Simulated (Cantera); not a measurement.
Charge: 1 mol SiHCl3, 0.0051 mol C3H8, a varied amount of H2, 0.29 mol C2H2, at 10.0 Torr.

These are equilibrium values from Cantera (NASA tables, ideal gas, pure condensed phases), not measurements of a reactor. Candidate condensed phases: C, C6H6, C7H8, C8H18, Si, SiC; 109 gas species. Mutual solubility and eutectic melting of coexisting phases are not modelled. The tables' values for SiCl3 are old estimates. Equilibrium is a limit: real reactors are often held back by kinetics, nucleation or transport.

Stable condensed phases, one row left out:

```
T in °C \ n(H2) in mol
          11  17  28  44  70 110 180 280 450 710
   1525    A   A   A   B   B   B   B   B   B   B
   1425    A   A   A   B   B   B   B   B   B   B
   1325    A   A   A   B   B   B   B   B   B   B
   1225    A   A   A   B   B   B   B   B   B   B
   1125    A   A   A   B   B   B   B   B   B   B
   1025    A   A   A   B   B   B   B   B   B   B
    825    A   A   A   A   B   B   B   B   B   B
    725    A   A   A   A   A   A   B   B   B   B
```

A: SiC; B: Si + SiC.

Q: Give the row for 925 °C.

A: 11: SiC; 17: SiC; 28: SiC; 44: Si + SiC; 70: Si + SiC; 110: Si + SiC; 180: Si + SiC; 280: Si + SiC; 450: Si + SiC; 710: Si + SiC.
